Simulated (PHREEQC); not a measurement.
Part of a PHREEQC output (ion-association model, phreeqc.dat) (species under 1e-09 mol/kgw left out):

```
Initial solution 1.

-----------------------------Solution composition------------------------------

	Elements           Molality       Moles

	B                 1.040e-03   1.040e-03
	Cu(2)             5.200e-04   5.200e-04
	F                 4.160e-03   4.160e-03
	Na                2.000e-05   2.000e-05
	S(6)              1.000e-05   1.000e-05

----------------------------Description of solution----------------------------

                                       pH  =   3.123      Charge balance
                                       pe  =   4.000
    Specific Conductance (µS/cm,  20°C)  = 354
                        Density (g/cm³)  =   0.99834
                               Volume (L)  =   1.00183
                        Activity of water  =   1.000
                 Ionic strength (mol/kgw)  =   2.358e-03
                       Mass of water (kg)  =   1.000e+00
                 Total alkalinity (eq/kg)  =  -3.120e-03
                       Temperature (°C)  =  20.00
                  Electrical balance (eq)  =   7.144e-17
 Percent error, 100*(Cat-|An|)/(Cat+|An|)  =   0.00
                               Iterations  =   9
                                  Total H  = 1.110169e+02
                                  Total O  = 5.550850e+01

----------------------------Distribution of species----------------------------

                                               Log       Log       Log    mole V
   Species          Molality    Activity  Molality  Activity     Gamma  cm³/mol

   H+              7.917e-04   7.534e-04    -3.101    -3.123    -0.021      0.00
   H2O             5.551e+01   9.999e-01     1.744    -0.000     0.000     18.05
B             1.040e-03
   H3BO3           6.990e-04   6.994e-04    -3.156    -3.155     0.000     38.83
   BF4-            2.407e-04   2.283e-04    -3.618    -3.642    -0.023     (0)
   BF3OH-          5.581e-05   5.292e-05    -4.253    -4.276    -0.023     (0)
   BF2(OH)2-       4.409e-05   4.181e-05    -4.356    -4.379    -0.023     (0)
   BF(OH)3-        3.886e-07   3.685e-07    -6.411    -6.434    -0.023     (0)
Cu(2)         5.200e-04
   Cu+2            5.088e-04   4.139e-04    -3.293    -3.383    -0.090    -26.52
   CuF+            1.058e-05   1.003e-05    -4.975    -4.998    -0.023     (0)
   CuSO4           5.890e-07   5.894e-07    -6.230    -6.230     0.000     12.42
   CuOH+           5.793e-09   5.493e-09    -8.237    -8.260    -0.023     (0)
F             4.160e-03
   F-              1.473e-03   1.396e-03    -2.832    -2.855    -0.023     -1.37
   HF              1.442e-03   1.443e-03    -2.841    -2.841     0.000     12.26
   BF4-            2.407e-04   2.283e-04    -3.618    -3.642    -0.023     (0)
   BF3OH-          5.581e-05   5.292e-05    -4.253    -4.276    -0.023     (0)
   BF2(OH)2-       4.409e-05   4.181e-05    -4.356    -4.379    -0.023     (0)
   CuF+            1.058e-05   1.003e-05    -4.975    -4.998    -0.023     (0)
   HF2-            7.815e-06   7.411e-06    -5.107    -5.130    -0.023     21.82
   BF(OH)3-        3.886e-07   3.685e-07    -6.411    -6.434    -0.023     (0)
   NaF             1.522e-08   1.523e-08    -7.818    -7.817     0.000      7.06
Na            2.000e-05
   Na+             1.998e-05   1.896e-05    -4.699    -4.722    -0.023     -1.74
   NaF             1.522e-08   1.523e-08    -7.818    -7.817     0.000      7.06
S(6)          1.000e-05
   SO4-2           8.909e-06   7.223e-06    -5.050    -5.141    -0.091     13.86
   CuSO4           5.890e-07   5.894e-07    -6.230    -6.230     0.000     12.42
   HSO4-           5.015e-07   4.755e-07    -6.300    -6.323    -0.023     39.92

------------------------------Saturation indices-------------------------------

  Phase               SI** log IAP   log K(293 K,   1 atm)

  H2(g)           -14.29    -17.37   -3.09  H2
  H2O(g)           -1.63     -0.00    1.63  H2O
  O2(g)           -56.42    -59.27   -2.85  O2

**For a gas, SI = log10(fugacity). Fugacity = pressure * phi / 1 atm.
  For ideal gases, phi = 1.
```

Problem. What share of the B does its main species hold, and what mean charge does dissolved B carry?

Solution. H3BO3 holds 67 % of the B; over all its species the charge per B is -0.33.

Precipitation was switched off in this run. Real BF4- forms and hydrolyses slowly; the run takes it at equilibrium. Rows of some solids may be left out of the saturation table. The pe isn't typed and stays at its default of 4, so the indices of metals, sulfur and redox gases mean little. The printed conductance leaves out ions that have no diffusion coefficient in the database.
